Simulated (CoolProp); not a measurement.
A single-stage vapour-compression cycle with the fluid: evaporating at 264.15 K (dew point), condensing at 328.15 K (bubble point), superheat 8 K, subcooling 0 K, compressor efficiency 0.9, no pressure losses. The same conditions are run with several fluids, on thermodynamics alone (safety and materials aside).

Model: reference Helmholtz-energy equation of state of each fluid (ammonia: Gao 2020; isopentane: Lemmon 2006; R124: de Vries 1995; trans-2-butene: Lemmon 2005; sulfur dioxide: Gao 2016; n-butane: Bücker 2006), in CoolProp.

```
fluid           cooling COP  pressure ratio  discharge temperature (K)  refrigerating effect (kJ/kg)  volumetric capacity (kJ/m³)
--------------  -----------  --------------  -------------------------  ----------------------------  ---------------------------
ammonia                2.79             [?]                      444.4                          1010                          [?]
isopentane             2.77            10.3                        [?]                           237                          176
R124                   2.59            7.69                      336.8                          97.4                          702
trans-2-butene         2.84            8.03                      342.7                           277                          484
sulfur dioxide         2.87            9.11                      441.3                           304                          937
n-butane               2.74            7.78                      334.6                           250                          [?]
```

Task: What belongs in the gaps?

Result: 
- ammonia, pressure ratio: 7.63
- ammonia, volumetric capacity (kJ/m³): 2410
- isopentane, discharge temperature (K): 328.8
- n-butane, volumetric capacity (kJ/m³): 479
